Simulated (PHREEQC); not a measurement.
0.012 g of hydrous ferric oxide (600 m²/g; 0.2 weak and 0.005 strong sites per Fe, Dzombak-Morel constants, diffuse double layer) in 1 kg of water with 0.05 mol/kgw of an inert sodium salt and 0.00077 mmol/kgw NaAsO2 and 0.0039 mmol/kgw NaH2PO4, at 25 °C; the pH is set by adding NaOH or the inert anion's acid. No oxygen is let in. CO2 from the air is kept out. Precipitation was switched off in this run.

Equilibrium calculation in PHREEQC: ion-association model, wateq4f.dat.

```tsv
pH	As sorbed (%)	P sorbed (%)	surface charge σ (C/m²)	surface potential ψ (mV)
4	44.2	99.9	0.227	147
4.67	62.4	99.9	0.167	131
5.33	71.8	99.8	0.109	109
6	76.2	99.6	0.062	82
6.67	78.4	98.5	0.031	51
7.33	79.7	91.3	0.010	19
8	80.9	59.6	-0.004	-8
8.67	78.5	17.9	-0.018	-33
9.33	64.3	2.2	-0.039	-61
10	33.6	0.2	-0.074	-90
10.67	9.3	0.0	-0.126	-116
11.33	1.7	0.0	-0.195	-138
12	0.2	0.0	-0.281	-152
```

H3PO4, which wateq4f.dat lacks, is added to it with the constant of phreeqc.dat.
